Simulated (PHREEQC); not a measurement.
Solution (29 °C): 0.0024 mol Pb(NO3)2, 0.0018 mol ZnCl2, 9.6e-05 mol NaH2PO4 and 0.18 mol Na2SO4 per kg of water. Closed to the air; pH follows from the charge balance.

Equilibrium calculation in PHREEQC: ion-association model, wateq4f.dat.

Task: The ionic strength comes out as 0.448 mol/kgw. What activity coefficients do SO4-2, NaSO4-, Na+, PbCl+, Zn+2 get?

Result: SO4-2 0.21, NaSO4- 0.70, Na+ 0.71, PbCl+ 0.73, Zn+2 0.26.

Precipitation was switched off in this run. Examples of supersaturated solids here: Clpyromorphite, Hxypyromorphite. Others may be too. Species that the database lacks are ignored. H3PO4, which wateq4f.dat lacks, is added to it with the constant of phreeqc.dat. The database has no phosphate complexes of Pb, Zn.
